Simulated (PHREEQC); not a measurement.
PHREEQC input (ion-association model, wateq4f.dat):

```
SOLUTION_SPECIES
  PO4-3 + 3H+ = H3PO4  # constants of phreeqc.dat
    -log_k 21.721
    -delta_h -10.1 kJ
SOLUTION 1
  temp 25
  units mmol/kgw
  pH 7 charge
  I 25
  K 25
  Br 78
  Zn 39
  P 0.12
END
```

Output (species under 1e-10 mol/kgw left out):

```
Initial solution 1.

-----------------------------Solution composition------------------------------

	Elements           Molality       Moles

	Br                7.800e-02   7.800e-02
	I                 2.500e-02   2.500e-02
	K                 2.500e-02   2.500e-02
	P                 1.200e-04   1.200e-04
	Zn                3.900e-02   3.900e-02

----------------------------Description of solution----------------------------

                                       pH  =   4.015      Charge balance
                                       pe  =   4.000
                        Activity of water  =   0.997
                 Ionic strength (mol/kgw)  =   1.415e-01
                       Mass of water (kg)  =   1.000e+00
                 Total alkalinity (eq/kg)  =  -1.200e-04
                       Temperature (°C)  =  25.00
                  Electrical balance (eq)  =   9.447e-16
 Percent error, 100*(Cat-|An|)/(Cat+|An|)  =   0.00
                               Iterations  =   8
                                  Total H  = 1.110128e+02
                                  Total O  = 5.550670e+01

----------------------------Distribution of species----------------------------

                                               Log       Log       Log    mole V
   Species          Molality    Activity  Molality  Activity     Gamma  cm³/mol

   H+              1.191e-04   9.665e-05    -3.924    -4.015    -0.091      0.00
   OH-             1.406e-10   1.033e-10    -9.852    -9.986    -0.134     (0)
   H2O             5.551e+01   9.972e-01     1.744    -0.001     0.000     18.07
Br            7.800e-02
   Br-             7.770e-02   5.925e-02    -1.110    -1.227    -0.118     (0)
   ZnBr+           2.868e-04   2.187e-04    -3.542    -3.660    -0.118     (0)
   ZnBr2           4.992e-06   5.157e-06    -5.302    -5.288     0.014     (0)
I             2.500e-02
   I-              2.500e-02   1.906e-02    -1.602    -1.720    -0.118     (0)
   ZnI+            4.315e-07   3.290e-07    -6.365    -6.483    -0.118     (0)
   ZnI2            1.008e-07   1.041e-07    -6.997    -6.983     0.014     (0)
K             2.500e-02
   K+              2.500e-02   1.846e-02    -1.602    -1.734    -0.132     (0)
   KHPO4-          2.741e-09   2.103e-09    -8.562    -8.677    -0.115     (0)
P             1.200e-04
   H2PO4-          1.186e-04   9.097e-05    -3.926    -4.041    -0.115     (0)
   H3PO4           1.253e-06   1.294e-06    -5.902    -5.888     0.014     (0)
   HPO4-2          1.742e-07   5.844e-08    -6.759    -7.233    -0.474     (0)
   KHPO4-          2.741e-09   2.103e-09    -8.562    -8.677    -0.115     (0)
Zn            3.900e-02
   Zn+2            3.871e-02   1.403e-02    -1.412    -1.853    -0.441     (0)
   ZnBr+           2.868e-04   2.187e-04    -3.542    -3.660    -0.118     (0)
   ZnBr2           4.992e-06   5.157e-06    -5.302    -5.288     0.014     (0)
   ZnI+            4.315e-07   3.290e-07    -6.365    -6.483    -0.118     (0)
   ZnOH+           2.082e-07   1.587e-07    -6.682    -6.799    -0.118     (0)
   ZnI2            1.008e-07   1.041e-07    -6.997    -6.983     0.014     (0)

------------------------------Saturation indices-------------------------------

  Phase               SI** log IAP   log K(298 K,   1 atm)

  H2(g)           -16.03    -19.18   -3.15  H2
  H2O(g)           -1.51     -0.00    1.51  H2O
  O2(g)           -51.13    -54.02   -2.89  O2
  Zincite(c)       -4.96      6.18   11.14  ZnO
  Zn(OH)2-a        -6.28      6.17   12.45  Zn(OH)2
  Zn(OH)2-b        -5.58      6.17   11.75  Zn(OH)2
  Zn(OH)2-c        -6.03      6.17   12.20  Zn(OH)2
  Zn(OH)2-e        -5.33      6.17   11.50  Zn(OH)2
  Zn(OH)2-g        -5.54      6.17   11.71  Zn(OH)2
  Zn3(PO4)2:4w     -4.65    -36.69  -32.04  Zn3(PO4)2:4H2O
  ZnBr2:2H2O       -9.52     -4.31    5.21  ZnBr2:2H2O
  ZnMetal         -35.61     -9.85   25.76  Zn
  ZnO(a)           -5.13      6.18   11.31  ZnO

**For a gas, SI = log10(fugacity). Fugacity = pressure * phi / 1 atm.
  For ideal gases, phi = 1.
```

Precipitation was switched off in this run. Complexes and solids missing from the database can't appear. H3PO4, which wateq4f.dat lacks, is added to it with the constant of phreeqc.dat. The database has no phosphate complexes of Zn. Rows of some solids may be left out of the saturation table. The pe isn't typed and stays at its default of 4, so the indices of metals, sulfur and redox gases mean little.
